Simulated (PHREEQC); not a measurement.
PHREEQC input (ion-association model, phreeqc.dat):

```
SOLUTION 1
  temp 20
  units mol/kgw
  pH 7 charge
  P 0.11
  K 0.11
  B 0.0048
  Na 0.0024
END
```

Output (species under 1e-12 mol/kgw left out):

```
Initial solution 1.

-----------------------------Solution composition------------------------------

	Elements           Molality       Moles

	B                 4.800e-03   4.800e-03
	K                 1.100e-01   1.100e-01
	Na                2.400e-03   2.400e-03
	P                 1.100e-01   1.100e-01

----------------------------Description of solution----------------------------

                                       pH  =   5.216      Charge balance
                                       pe  =   4.000
    Specific Conductance (µS/cm,  20°C)  = 8681
                        Density (g/cm³)  =   1.00863
                               Volume (L)  =   1.00663
                        Activity of water  =   0.996
                 Ionic strength (mol/kgw)  =   1.145e-01
                       Mass of water (kg)  =   1.000e+00
                 Total alkalinity (eq/kg)  =   2.400e-03
                       Temperature (°C)  =  20.00
                  Electrical balance (eq)  =  -5.248e-13
 Percent error, 100*(Cat-|An|)/(Cat+|An|)  =  -0.00
                               Iterations  =  11
                                  Total H  = 1.112444e+02
                                  Total O  = 5.596062e+01

----------------------------Distribution of species----------------------------

                                               Log       Log       Log    mole V
   Species          Molality    Activity  Molality  Activity     Gamma  cm³/mol

   H+              7.402e-06   6.077e-06    -5.131    -5.216    -0.086      0.00
   OH-             1.491e-09   1.122e-09    -8.827    -8.950    -0.123     -3.93
   H2O             5.551e+01   9.961e-01     1.744    -0.002     0.000     18.05
B             4.800e-03
   H3BO3           4.799e-03   4.928e-03    -2.319    -2.307     0.011     38.83
   H2BO3-          5.485e-07   4.253e-07    -6.261    -6.371    -0.111     (0)
K             1.100e-01
   K+              1.098e-01   8.301e-02    -0.959    -1.081    -0.122      9.08
   KHPO4-          1.727e-04   1.350e-04    -3.763    -3.870    -0.107     38.89
Na            2.400e-03
   Na+             2.396e-03   1.867e-03    -2.620    -2.729    -0.108     -1.34
   NaHPO4-         3.884e-06   3.035e-06    -5.411    -5.518    -0.107     41.29
P             1.100e-01
   H2PO4-          1.075e-01   8.398e-02    -0.969    -1.076    -0.107     33.72
   HPO4-2          2.299e-03   8.340e-04    -2.638    -3.079    -0.440      7.96
   KHPO4-          1.727e-04   1.350e-04    -3.763    -3.870    -0.107     38.89
   H3PO4           6.887e-05   7.071e-05    -4.162    -4.150     0.011     47.12
   NaHPO4-         3.884e-06   3.035e-06    -5.411    -5.518    -0.107     41.29
   PO4-3           6.523e-10   5.589e-11    -9.186   -10.253    -1.067    -20.43

------------------------------Saturation indices-------------------------------

  Phase               SI** log IAP   log K(293 K,   1 atm)

  H2(g)           -18.47    -21.56   -3.09  H2
  H2O(g)           -1.64     -0.00    1.63  H2O
  O2(g)           -48.05    -50.90   -2.85  O2

**For a gas, SI = log10(fugacity). Fugacity = pressure * phi / 1 atm.
  For ideal gases, phi = 1.
```

This is a speciation only: nothing precipitates in the calculation. Species that the database lacks are ignored. Rows of some solids may be left out of the saturation table. The pe isn't typed and stays at its default of 4, so the indices of metals, sulfur and redox gases mean little.
